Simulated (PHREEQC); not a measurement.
PHREEQC input (ion-association model, wateq4f.dat):

```
SOLUTION 1
  temp 20
  units mol/kgw
  pH 7 charge
  F 0.1278
  N(-3) 0.0566
  Si 0.0073
  B 0.18
  Cl 4.4e-05
END
```

Output:

```
Initial solution 1.

-----------------------------Solution composition------------------------------

	Elements           Molality       Moles

	B                 1.800e-01   1.800e-01
	Cl                4.400e-05   4.400e-05
	F                 1.278e-01   1.278e-01
	N(-3)             5.660e-02   5.660e-02
	Si                7.300e-03   7.300e-03

----------------------------Description of solution----------------------------

                                       pH  =   4.636      Charge balance
                                       pe  =   4.000
                        Activity of water  =   0.996
                 Ionic strength (mol/kgw)  =   6.173e-02
                       Mass of water (kg)  =   1.000e+00
                 Total alkalinity (eq/kg)  =  -7.124e-02
                       Temperature (°C)  =  20.00
                  Electrical balance (eq)  =  -1.368e-11
 Percent error, 100*(Cat-|An|)/(Cat+|An|)  =  -0.00
                               Iterations  =  12
                                  Total H  = 1.117375e+02
                                  Total O  = 5.600454e+01

----------------------------Distribution of species----------------------------

                                               Log       Log       Log    mole V
   Species          Molality    Activity  Molality  Activity     Gamma  cm³/mol

   H+              2.735e-05   2.314e-05    -4.563    -4.636    -0.073      0.00
   OH-             3.658e-10   2.921e-10    -9.437    -9.535    -0.098     (0)
   H2O             5.551e+01   9.956e-01     1.744    -0.002     0.000     18.05
B             1.800e-01
   H3BO3           1.469e-01   1.490e-01    -0.833    -0.827     0.006     (0)
   BF2(OH)2-       2.021e-02   1.589e-02    -1.694    -1.799    -0.104     (0)
   BF4-            6.074e-03   4.776e-03    -2.217    -2.321    -0.104     (0)
   BF3OH-          6.002e-03   4.720e-03    -2.222    -2.326    -0.104     (0)
   BF(OH)3-        7.595e-04   5.972e-04    -3.119    -3.224    -0.104     (0)
   H2BO3-          4.296e-06   3.378e-06    -5.367    -5.471    -0.104     (0)
Cl            4.400e-05
   Cl-             4.400e-05   3.520e-05    -4.357    -4.453    -0.097     (0)
F             1.278e-01
   BF2(OH)2-       2.021e-02   1.589e-02    -1.694    -1.799    -0.104     (0)
   F-              1.330e-02   1.061e-02    -1.876    -1.974    -0.098     (0)
   BF4-            6.074e-03   4.776e-03    -2.217    -2.321    -0.104     (0)
   BF3OH-          6.002e-03   4.720e-03    -2.222    -2.326    -0.104     (0)
   SiF6-2          5.108e-03   2.244e-03    -2.292    -2.649    -0.357     (0)
   BF(OH)3-        7.595e-04   5.972e-04    -3.119    -3.224    -0.104     (0)
   HF              3.323e-04   3.370e-04    -3.479    -3.472     0.006     (0)
   HF2-            1.649e-05   1.316e-05    -4.783    -4.881    -0.098     (0)
   H2F2            3.487e-07   3.537e-07    -6.458    -6.451     0.006     (0)
H(0)          7.865e-21
   H2              3.932e-21   3.989e-21   -20.405   -20.399     0.006     (0)
N(-3)         5.660e-02
   NH4+            5.660e-02   4.587e-02    -1.247    -1.338    -0.091     (0)
   NH3             7.885e-07   7.885e-07    -6.103    -6.103     0.000     (0)
O(0)          0.000e+00
   O2              0.000e+00   0.000e+00   -53.233   -53.227     0.006     (0)
Si            7.300e-03
   SiF6-2          5.108e-03   2.244e-03    -2.292    -2.649    -0.357     (0)
   H4SiO4          2.192e-03   2.223e-03    -2.659    -2.653     0.006     (0)
   H3SiO4-         1.472e-08   1.184e-08    -7.832    -7.927    -0.095     (0)
   H2SiO4-2        5.557e-17   2.487e-17   -16.255   -16.604    -0.349     (0)

------------------------------Saturation indices-------------------------------

  Phase               SI** log IAP   log K(293 K,   1 atm)

  Chalcedony        0.96     -2.65   -3.61  SiO2
  Cristobalite      1.01     -2.65   -3.66  SiO2
  H2(g)           -17.27    -20.40   -3.13  H2
  H2O(g)           -1.64     -0.00    1.64  H2O
  NH3(g)           -7.98     -6.10    1.87  NH3
  O2(g)           -50.37    -53.23   -2.85  O2
  Quartz            1.41     -2.65   -4.06  SiO2
  Silicagel         0.42     -2.65   -3.07  SiO2
  SiO2(a)           0.10     -2.65   -2.75  SiO2

**For a gas, SI = log10(fugacity). Fugacity = pressure * phi / 1 atm.
  For ideal gases, phi = 1.
```

This is a speciation only: nothing precipitates in the calculation. Saturation is exceeded, for instance for SiO2(a), Quartz (slow to form); the values hold only as long as no solid forms. Species that the database lacks are ignored. SiF6-2 is the database's only silicon fluoride. Real BF4- forms and hydrolyses slowly; the run takes it at equilibrium. Rows of some solids may be left out of the saturation table. The pe isn't typed and stays at its default of 4, so the indices of metals, sulfur and redox gases mean little.
